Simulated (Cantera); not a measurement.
Feed: 1 mol c-C4F8, 0.45 mol F2, 0.1 mol H2, at 2250 K and 5.03 Torr.

Method: chemical equilibrium by Gibbs-energy minimisation in Cantera with the NASA 1993 tables (ideal gas, pure condensed phases). Candidate condensed phases: C, C6H6, C7H8, C8H18; 95 gas species. The feed counts by its element totals alone. Gases not in the tables: C2F6 and larger saturated fluorocarbons. Equilibrium is a limit: real reactors are often held back by kinetics, nucleation or transport.

**Question.** What is the equilibrium state?

**Answer.** 
```
Property            Value
--------------  ---------
x(CF2)              0.415
x(F)                0.280
x(CF4)              0.237
x(HF)              0.0485
x(CF3)             0.0154
x(CF)             0.00387
x(C2F2)           1.37e-5
x(C2F4)           8.99e-6
x(H)              1.44e-6
n(C(graphite))   1.23 mol
gas amount      4.126 mol
```
